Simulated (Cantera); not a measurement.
Source: NASA polynomial tables (part measured, part estimated), evaluated in Cantera. Values are per mole of reaction as written; species without (g) are pure solids or liquids, kept so even where they would boil at 1 bar.

Question: Between 300 and 1700 K, where is each reaction favourable under standard conditions?
- N₂(g) + Ba(OH)₂ = N₂O(g) + Ba + H₂O(g)

Answer: 
- N₂(g) + Ba(OH)₂ = N₂O(g) + Ba + H₂O(g): ΔG° is 734 kJ at 300 K and 569 kJ at 1700 K; it stays positive (K < 1). ΔH° is 728 kJ and ΔS° 94 J/K at 1700 K.
